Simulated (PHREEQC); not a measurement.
PHREEQC input (ion-association model, phreeqc.dat):

```
SOLUTION 1
  temp 90
  units mol/kgw
  pH 7 charge
  P 0.13
  Na 0.1405
  C(4) 0.0024
  Cl 0.0057
END
```

Output (species under 1e-08 mol/kgw left out):

```
Initial solution 1.

-----------------------------Solution composition------------------------------

	Elements           Molality       Moles

	C(4)              2.400e-03   2.400e-03
	Cl                5.700e-03   5.700e-03
	Na                1.405e-01   1.405e-01
	P                 1.300e-01   1.300e-01

----------------------------Description of solution----------------------------

                                       pH  =   5.214      Charge balance
                                       pe  =   4.000
    Specific Conductance (µS/cm,  90°C)  = 26308
                        Density (g/cm³)  =   0.97684
                               Volume (L)  =   1.04024
                        Activity of water  =   0.995
                 Ionic strength (mol/kgw)  =   1.446e-01
                       Mass of water (kg)  =   1.000e+00
                 Total alkalinity (eq/kg)  =   4.800e-03
                       Total CO2 (mol/kg)  =   2.400e-03
                       Temperature (°C)  =  90.00
                  Electrical balance (eq)  =   1.072e-15
 Percent error, 100*(Cat-|An|)/(Cat+|An|)  =   0.00
                               Iterations  =   9
                                  Total H  = 1.112681e+02
                                  Total O  = 5.603123e+01

----------------------------Distribution of species----------------------------

                                               Log       Log       Log    mole V
   Species          Molality    Activity  Molality  Activity     Gamma  cm³/mol

   H+              7.742e-06   6.110e-06    -5.111    -5.214    -0.103      0.00
   OH-             9.125e-08   6.413e-08    -7.040    -7.193    -0.153     -4.42
   H2O             5.551e+01   9.953e-01     1.744    -0.002     0.000     18.66
C(4)          2.400e-03
   CO2             2.184e-03   2.258e-03    -2.661    -2.646     0.014     38.10
   HCO3-           2.083e-04   1.540e-04    -3.681    -3.812    -0.131     26.02
   NaHCO3          6.380e-06   6.595e-06    -5.195    -5.181     0.014      1.80
   (CO2)2          4.001e-07   4.136e-07    -6.398    -6.383     0.014     76.21
   NaCO3-          7.147e-08   5.228e-08    -7.146    -7.282    -0.136     -0.30
Cl            5.700e-03
   Cl-             5.700e-03   4.045e-03    -2.244    -2.393    -0.149     17.42
Na            1.405e-01
   Na+             1.401e-01   1.030e-01    -0.853    -0.987    -0.134      0.67
   NaHPO4-         3.443e-04   2.546e-04    -3.463    -3.594    -0.131     51.55
   NaHCO3          6.380e-06   6.595e-06    -5.195    -5.181     0.014      1.80
   NaCO3-          7.147e-08   5.228e-08    -7.146    -7.282    -0.136     -0.30
P             1.300e-01
   H2PO4-          1.251e-01   9.253e-02    -0.903    -1.034    -0.131     31.74
   HPO4-2          4.401e-03   1.268e-03    -2.356    -2.897    -0.540      3.96
   NaHPO4-         3.443e-04   2.546e-04    -3.463    -3.594    -0.131     51.55
   H3PO4           1.521e-04   1.573e-04    -3.818    -3.803     0.014     49.23

------------------------------Saturation indices-------------------------------

  Phase               SI** log IAP   log K(363 K,   1 atm)

  CO2(g)           -0.70     -2.65   -1.94  CO2
  H2(g)           -18.69    -21.81   -3.12  H2
  H2O(g)           -0.17     -0.00    0.16  H2O
  Halite           -4.99     -3.38    1.61  NaCl
  O2(g)           -28.43    -31.54   -3.11  O2

**For a gas, SI = log10(fugacity). Fugacity = pressure * phi / 1 atm.
  For ideal gases, phi = 1.
```

Precipitation was switched off in this run. At this temperature some constants are extrapolated from 25 °C, and those without enthalpy data are left unchanged. Rows of some solids may be left out of the saturation table. The pe isn't typed and stays at its default of 4, so the indices of metals, sulfur and redox gases mean little. Solids whose constants lack an enthalpy keep their 25 °C log K in the table.
